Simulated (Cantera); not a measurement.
Feed: 1 mol Al2O3, 0.14 mol MgCl2, 5.9 mol O2, held at 1900 K and 1 atm.

These are equilibrium values from Cantera (NASA tables, ideal gas, pure condensed phases), not measurements of a reactor. Candidate condensed phases: Al, AlCl3, Al2O3, Mg, MgAl2O4, MgCl2, MgO; 22 gas species. Mutual solubility and eutectic melting of coexisting phases are not modelled. Condensed phases not in the tables: alloys, solid solutions and most ternary compounds. Rates play no part.

Base state: O2 0.960, Cl 0.0334, Cl2 0.00463, MgCl2 0.00145, ClO 0.000537, O 0.000290 (mole fractions); condensed: Al2O3(s) + MgAl2O4(s).

Question: What changes in the equilibrium state with this change: temperature from 1900 K to 2298.15 K?

Answer: 
```json
[
 {"species": "O2", "before": "0.960", "after": "0.951"},
 {"species": "Cl", "before": "0.0334", "after": "0.0419"},
 {"species": "O", "before": "0.000290", "after": "0.00476"},
 {"species": "AlOCl", "before": "3.15e-7", "after": "1.67e-5"},
 {"species": "MgCl2", "before": "0.00145", "after": "0.00125"},
 {"species": "Cl2", "before": "0.00463", "after": "0.000446"},
 {"species": "ClO", "before": "0.000537", "after": "0.000509"},
 {"species": "Al2O3(s), mol", "before": "0.869", "after": "0.868"},
 {"species": "MgAl2O4(s), mol", "before": "0.131", "after": "0.132"}
]
```
